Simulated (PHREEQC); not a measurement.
**Buffer: an equilibrium model**

A solution holds 62 mmol/kgw KH2PO4, 51 mmol/kgw Na2SO4 and 1.3 mmol/kgw KCl, at 5.9 °C. It is in equilibrium with CO2 at log p = -2 (atm). Otherwise closed; pH follows from the charge balance.

Computed with PHREEQC (ion-association model, wateq4f.dat).

- pH: 4.45
- ionic strength: 0.199 mol/kgw

| species | molality | activity | log γ |
|---|---|---|---|
| Na+ | 0.0966 | 0.0725 | -0.125 |
| H2PO4- | 0.0616 | 0.0463 | -0.124 |
| K+ | 0.0597 | 0.0429 | -0.143 |
| SO4-2 | 0.0420 | 0.0127 | -0.519 |
| NaSO4- | 0.00539 | 0.00406 | -0.124 |
| KSO4- | 0.00357 | 0.00268 | -0.124 |
| Cl- | 0.00130 | 0.000935 | -0.143 |
| CO2 | 0.000594 | 0.000622 | 0.020 |
| HPO4-2 | 0.000236 | 7.26e-5 | -0.511 |
| H3PO4 | 0.000180 | 0.000189 | 0.020 |
| H+ | 4.40e-5 | 3.53e-5 | -0.096 |
| HSO4- | 4.05e-5 | 2.98e-5 | -0.133 |
| NaHPO4- | 1.36e-5 | 1.03e-5 | -0.124 |

This is a speciation only: nothing precipitates in the calculation. Complexes and solids missing from the database can't appear. H3PO4, which wateq4f.dat lacks, is added to it with the constant of phreeqc.dat. Away from 25 °C the constants follow the database's enthalpies or fits; those with neither stay at their 25 °C values.
